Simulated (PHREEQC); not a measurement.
Model water analysis in mmol/kgw, 25 °C, pH 6.4, pe 9.2: Na 0.118; K 0.0834; Ca 0.476; Mg 0.0114; Cl 0.77; S(6) 0.146; Alkalinity (meq/kgw) 0.1; Sr 0.0206; Zn 0.00132.

Valence states are taken as typed.

All values are PHREEQC results (ion-association model, phreeqc.dat), not measurements.

Each row changes one thing in this solution. This is a speciation only: nothing precipitates in the calculation.

```
case                                             SO4-2 (mol/kgw)  HCO3- (mol/kgw)  CO2 (mol/kgw)  CaSO4 (mol/kgw)  Zn+2 (mol/kgw)  CaHCO3+ (mol/kgw)  SI of Celestite (SrSO4)  SI of Gypsum (CaSO4:2H2O)
-----------------------------------------------  ---------------  ---------------  -------------  ---------------  --------------  -----------------  -----------------------  -------------------------
as made                                                 0.000137          9.98e-5        8.52e-5          7.86e-6         1.27e-6            4.94e-7                    -2.06                      -2.77
pH from 6.4 to 6.7 at the same alkalinity               0.000137          9.95e-5        4.26e-5          7.86e-6         1.26e-6            4.93e-7                    -2.06                      -2.77
pH from 6.4 to 5.9 at the same alkalinity               0.000137         0.000101       0.000272          7.86e-6         1.27e-6                  ?                    -2.06                      -2.77
all concentrations times 4 at the same typed pH         0.000496                ?              ?          8.01e-5         4.77e-6            6.44e-6                    -1.05                      -1.77
K from 0.0834 to 0.167 mmol/kgw                         0.000137          9.98e-5        8.52e-5          7.83e-6         1.27e-6            4.93e-7                    -2.06                      -2.78
```

Task: Some entries are withheld; supply them.

Result: 
- pH from 6.4 to 5.9 at the same alkalinity, CaHCO3+ (mol/kgw): 4.99e-7
- all concentrations times 4 at the same typed pH, HCO3- (mol/kgw): 0.000393
- all concentrations times 4 at the same typed pH, CO2 (mol/kgw): 0.000322

Species that the database lacks are ignored.
